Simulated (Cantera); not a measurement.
Cantera run, input and output.

```python
import numpy as np
import cantera as ct

gas = ct.Solution("gri30.yaml")
gas.TPX = 1175, 220000, {'C2H4': 0.0022, 'O2': 0.0085, 'N2': 1}
reactor = ct.IdealGasConstPressureReactor(gas, energy="off", clone=False)
net = ct.ReactorNet([reactor])
net.rtol, net.atol = 1e-08, 1e-18
show = ['C2H4', 'O2', 'CO', 'C2H2', 'CH4', 'H', 'HCO']
times = np.geomspace(1e-06, 100, 14)

steps = ct.SolutionArray(gas, extra=["t"])
rows = []
print(f"{'t/s':>10s}{'T/K':>9s}{'P/Pa':>11s}" + "".join(f"{s:>11s}" for s in show))
for t in times:
    while net.time < t:
        t_next = net.step()
        steps.append(gas.state, t=t_next)
    rows.append([np.interp(t, steps.t, y) for y in (steps.T, steps.P, *steps(*show).X.T)])
    print(f"{t:10.3e}{rows[-1][0]:9.1f}{rows[-1][1]:11.4g}" + "".join(f"{x:11.3e}" for x in rows[-1][2:]))
rate = np.gradient(steps.T, steps.t)
print("integrator steps:", len(steps.t))
if steps.T.max() > steps.T[0] + 200:
    print(f"time of steepest temperature rise: {steps.t[rate.argmax()]:.4e} s")
gas.TPX = 1175, 220000, {'C2H4': 0.0022, 'O2': 0.0085, 'N2': 1}
gas.equilibrate("TP")
print(f"equilibrium (TP): T = {gas.T:.1f} K  " + "  ".join(f"{s} {gas[s].X[0]:.3e}" for s in show))
```

It prints:

```
       t/s      T/K       P/Pa       C2H4         O2         CO       C2H2        CH4          H        HCO
 1.000e-06   1175.0    2.2e+05  2.177e-03  8.410e-03  3.900e-16  1.673e-11  5.135e-21  4.708e-15  1.878e-16
 4.125e-06   1175.0    2.2e+05  2.177e-03  8.410e-03  6.505e-15  6.899e-11  8.097e-19  2.497e-14  6.003e-16
 1.701e-05   1175.0    2.2e+05  2.177e-03  8.410e-03  7.130e-14  2.845e-10  6.641e-17  1.184e-13  1.555e-15
 7.017e-05   1175.0    2.2e+05  2.177e-03  8.410e-03  1.094e-12  1.174e-09  4.621e-15  6.637e-13  7.448e-15
 2.894e-04   1175.0    2.2e+05  2.177e-03  8.410e-03  6.995e-11  4.848e-09  8.387e-13  2.041e-11  2.227e-13
 1.194e-03   1175.0    2.2e+05  2.081e-03  8.311e-03  5.301e-05  5.734e-06  4.416e-06  1.196e-05  2.058e-07
 4.924e-03   1175.0    2.2e+05  1.279e-05  4.144e-03  3.409e-03  2.957e-06  1.025e-04  3.260e-05  4.049e-08
 2.031e-02   1175.0    2.2e+05 -5.901e-18  2.313e-03  8.612e-04 -4.594e-20  8.028e-13  5.409e-06  6.862e-11
 8.377e-02   1175.0    2.2e+05 -4.943e-30  1.926e-03  9.403e-05  3.043e-29  7.567e-20  2.652e-07  3.850e-13
 3.455e-01   1175.0    2.2e+05  1.002e-28  1.882e-03  4.685e-06 -2.092e-28  9.289e-19  5.046e-09  3.746e-16
 1.425e+00   1175.0    2.2e+05  1.051e-28  1.880e-03  9.910e-08  9.942e-27 -5.376e-20  8.806e-11  1.437e-19
 5.878e+00   1175.0    2.2e+05  1.133e-28  1.880e-03  2.282e-09  9.928e-27 -1.227e-18  1.104e-11  4.267e-22
 2.424e+01   1175.0    2.2e+05  5.761e-32  1.880e-03  6.781e-10  2.632e-30 -1.647e-24  1.964e-12  2.415e-23
 1.000e+02   1175.0    2.2e+05  5.383e-38  1.880e-03  6.518e-10  6.627e-30  5.193e-28  1.877e-12  2.241e-23
integrator steps: 2389
equilibrium (TP): T = 1175.0 K  C2H4 2.176e-59  O2 1.871e-03  CO 6.532e-10  C2H2 1.080e-51  CH4 6.246e-38  H 1.880e-12  HCO 2.249e-23
```

Detailed kinetics in Cantera: GRI-Mech 3.0 (53 species, 325 reactions). GRI-Mech 3.0 was tuned for natural gas; its chemistry of ethylene as a main component is partial and can be far from experiment.
